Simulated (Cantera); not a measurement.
Mixture: 9.51 % C₂H₄, 19.0 % O₂, 71.5 % N₂, at 1.20 bar, adiabatic and at constant pressure. Ignition delay is the time to a rise of 400 K.

Model: GRI-Mech 3.0 (53 species, 325 reactions), integrated in Cantera. GRI-Mech 3.0 was tuned for natural gas; its chemistry of ethylene as a main component is partial and can be far from experiment. Where the delays flatten at high temperature, the 400 K rule measures the pace of heat release, not the induction time.

### Question
Predict: delay at 1450 K; delay at 1525 K; delay at 1600 K; delay at 1675 K; delay at 1750 K; apparent activation energy between 1600 and 1750 K.

### Answer
```json
{
 "delay at 1450 K": "31.1 µs",
 "delay at 1525 K": "22.0 µs",
 "delay at 1600 K": "16.6 µs",
 "delay at 1675 K": "13.0 µs",
 "delay at 1750 K": "10.5 µs",
 "apparent activation energy between 1600 and 1750 K": "71 kJ/mol"
}
```
